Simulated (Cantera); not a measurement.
Predominance diagram of Al at 1425 K against the partial pressures of O2 and N2 (log10, bar). Cantera with NASA thermochemical tables; ideal gases at 1 bar, condensed phases pure. Candidates: Al(l), AlN(s), Al2O3(s). Only these pure phases compete in this equilibrium. 

```
log p(N2) \ log p(O2)
        columns: -24, -22.7, -21.5, -20.2, -18.9, -17.7, -16.4, -15.2, -13.9, -12.6, -11.4, -10.1, -8.8, -7.6, -6.3, -5.1, -3.8, -2.5, -1.3, 0
      0  A A B B B B B B B B B B B B B B B B B B
   -1.9  A B B B B B B B B B B B B B B B B B B B
   -3.8  B B B B B B B B B B B B B B B B B B B B
   -5.7  B B B B B B B B B B B B B B B B B B B B
   -7.6  B B B B B B B B B B B B B B B B B B B B
   -9.4  B B B B B B B B B B B B B B B B B B B B
  -11.3  B B B B B B B B B B B B B B B B B B B B
  -13.2  B B B B B B B B B B B B B B B B B B B B
  -15.1  B B B B B B B B B B B B B B B B B B B B
    -17  B B B B B B B B B B B B B B B B B B B B
```

A: AlN(s); B: Al2O3(s).
